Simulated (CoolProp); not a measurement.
A single-stage vapour-compression cycle with R1123: evaporating at 244.15 K (dew point), condensing at 303.15 K (bubble point), superheat 2 K, subcooling 5 K, compressor efficiency 0.65, no pressure losses. Each further row changes one setting.

The numbers come from the reference Helmholtz-energy equation of state, Akasaka 2020 in CoolProp.

| case | cooling COP | pressure ratio | discharge temperature (K) | refrigerating effect (kJ/kg) | volumetric capacity (kJ/m³) |
|---|---|---|---|---|---|
| as stated | (withheld) | 5.75 | 341.6 | 122 | 2240 |
| evaporating temperature 249.15 K | (withheld) | (withheld) | 337.5 | 124 | 2730 |
| condensing temperature 298.15 K | (withheld) | 5.10 | (withheld) | 130 | 2400 |
| subcooling 10 K | 2.02 | 5.75 | 341.6 | 130 | 2400 |
| superheat 12 K | 1.90 | 5.75 | (withheld) | 130 | 2270 |
| compressor efficiency 0.55 | (withheld) | 5.75 | 352.2 | 122 | 2240 |

Q: What belongs in the gaps?

A: 
- as stated, cooling COP: 1.89
- evaporating temperature 249.15 K, cooling COP: 2.16
- evaporating temperature 249.15 K, pressure ratio: 4.80
- condensing temperature 298.15 K, cooling COP: 2.17
- condensing temperature 298.15 K, discharge temperature (K): 334.5
- superheat 12 K, discharge temperature (K): 352.8
- compressor efficiency 0.55, cooling COP: 1.60
